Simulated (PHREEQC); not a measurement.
City or well water

Synthetic water in mg/kgw, 50 °C, pH 7.17, pe 12.3:

| constituent | mg/kgw |
|---|---|
| Na | 53.4 |
| K | 72.5 |
| Ca | 21.2 |
| Mg | 6.19 |
| Cl | 50.6 |
| S(6) as SO4 | 84.2 |
| Alkalinity as HCO3 | 160 |
| N(5) as NO3 | 0.886 |
| Ba | 0.186 |
| Cd | 0.911 |

Cl is adjusted to close the charge balance.
Valence states are taken as typed.

Model: ion-association model, phreeqc.dat, run in PHREEQC.

Precipitation was switched off in this run.

Q: What specific conductance does the model give?

A: specific conductance 1020 µS/cm.

Q: In which forms is C present?

A: HCO3- 88 %, CO2 11 % of the C.

Examples of supersaturated solids here: Otavite, Barite. Others may be too. Away from 25 °C the constants follow the database's enthalpies or fits; those with neither stay at their 25 °C values.
